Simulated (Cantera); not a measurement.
A Cantera script and what it prints.

```python
import numpy as np
import cantera as ct

gas_names = """
    CL2 NaCL Fe2CL6 TiCL4
""".split()
cond_names = """
    Na(cr) Na(L) Ti(a) Ti(b) Ti(L) TiCL2(s) Fe(a) Fe(c) Fe(d) Fe(L)
""".split()


# ... load() reads the species with a 1 bar reference pressure and builds the phases ...
species = {s.name: s for s in load("nasa_gas.yaml", gas_names) + load("nasa_condensed.yaml", cond_names)}
# Each term lists the table entries of one substance; the one whose range holds T is used.
reactions = {
    '2 Na + Cl2(g) = 2 NaCl(g)':
        [(-2, ['Na(cr)', 'Na(L)']), (-1, ['CL2']), (2, ['NaCL'])],
    'Ti + Cl2(g) = TiCl2':
        [(-1, ['Ti(a)', 'Ti(b)', 'Ti(L)']), (-1, ['CL2']), (1, ['TiCL2(s)'])],
    '0.6667 Fe + Cl2(g) = 0.3333 Fe2Cl6(g)':
        [(-0.6666666666666666, ['Fe(a)', 'Fe(c)', 'Fe(d)', 'Fe(L)']), (-1, ['CL2']), (0.3333333333333333, ['Fe2CL6'])],
    '0.5 Ti + Cl2(g) = 0.5 TiCl4(g)':
        [(-0.5, ['Ti(a)', 'Ti(b)', 'Ti(L)']), (-1, ['CL2']), (0.5, ['TiCL4'])],
}


def pick(names, T):
    return next(species[n] for n in names if species[n].thermo.min_temp <= T <= species[n].thermo.max_temp)


results = []
for label, terms in reactions.items():
    print(label)
    print("     T/K   dH/kJ  dS/(J/K)   dG/kJ   log10 K")
    for T in [825, 850, 875, 900, 925, 950, 975]:
        used = [(nu, pick(names, T)) for nu, names in terms]
        dH = sum(nu * s.thermo.h(T) for nu, s in used) / 1e6
        dS = sum(nu * s.thermo.s(T) for nu, s in used) / 1e3
        dG = dH - T * dS / 1e3
        logK = -dG * 1e6 / (ct.gas_constant * T * np.log(10))
        results.append((label, T, dH, dS, dG, logK, [s.name for _, s in used]))
        print(f"{T:8g} {dH:8.1f} {dS:8.1f} {dG:8.1f} {logK:8.2f}")
```

It prints:

```
2 Na + Cl2(g) = 2 NaCl(g)
     T/K   dH/kJ  dS/(J/K)   dG/kJ   log10 K
     825   -379.6     97.3   -459.8    29.11
     850   -380.1     96.7   -462.3    28.41
     875   -380.6     96.1   -464.7    27.74
     900   -381.1     95.6   -467.1    27.11
     925   -381.5     95.0   -469.5    26.51
     950   -382.0     94.5   -471.8    25.94
     975   -382.5     94.0   -474.2    25.40
Ti + Cl2(g) = TiCl2
     T/K   dH/kJ  dS/(J/K)   dG/kJ   log10 K
     825   -508.6   -153.6   -381.9    24.18
     850   -508.2   -153.1   -378.1    23.23
     875   -507.9   -152.7   -374.3    22.34
     900   -507.5   -152.2   -370.4    21.50
     925   -507.1   -151.8   -366.6    20.70
     950   -506.7   -151.4   -362.9    19.95
     975   -506.3   -151.0   -359.1    19.24
0.6667 Fe + Cl2(g) = 0.3333 Fe2Cl6(g)
     T/K   dH/kJ  dS/(J/K)   dG/kJ   log10 K
     825   -216.6    -58.7   -168.2    10.65
     850   -216.7    -58.8   -166.7    10.25
     875   -216.8    -58.9   -165.3     9.87
     900   -216.9    -59.0   -163.8     9.51
     925   -217.0    -59.1   -162.3     9.17
     950   -217.2    -59.3   -160.8     8.84
     975   -217.4    -59.6   -159.4     8.54
0.5 Ti + Cl2(g) = 0.5 TiCl4(g)
     T/K   dH/kJ  dS/(J/K)   dG/kJ   log10 K
     825   -380.9    -59.5   -331.7    21.00
     850   -380.8    -59.5   -330.3    20.29
     875   -380.8    -59.5   -328.8    19.63
     900   -380.8    -59.5   -327.3    18.99
     925   -380.8    -59.5   -325.8    18.40
     950   -380.8    -59.5   -324.3    17.83
     975   -380.8    -59.5   -322.8    17.29
```

Standard-state values (1 bar) from the NASA 1993 polynomials, evaluated with Cantera. Condensed species are held in their standard states even where they would react or evaporate.
